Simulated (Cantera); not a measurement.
Predominance diagram of Cu at 1002 °C against the partial pressures of O2 and F2 (log10, bar). Standard-state values (1 bar) from the NASA 1993 polynomials, evaluated with Cantera. Candidates: Cu(s), CuF2(l), CuO(s), Cu2O(s). Only these pure phases compete in this equilibrium. 

Q: Which phase is stable at these pairs, and which metal-bearing vapour leads over it? (-3.9, -11.3); (-13.9, -12.6); (-10, -5.8); (-3.1, -8.5); (-14.7, -5.8); (-17, -9.9); (-15.5, -7.2)

A: 
| log p(O2) | log p(F2) | phase | chief vapour | log p (bar) |
|---|---|---|---|---|
| -3.9 | -11.3 | CuF2(l) | CuF2 | -2.5 |
| -13.9 | -12.6 | CuF2(l) | CuF2 | -2.5 |
| -10 | -5.8 | CuF2(l) | CuF2 | -2.5 |
| -3.1 | -8.5 | CuF2(l) | CuF2 | -2.5 |
| -14.7 | -5.8 | CuF2(l) | CuF2 | -2.5 |
| -17 | -9.9 | CuF2(l) | CuF2 | -2.5 |
| -15.5 | -7.2 | CuF2(l) | CuF2 | -2.5 |
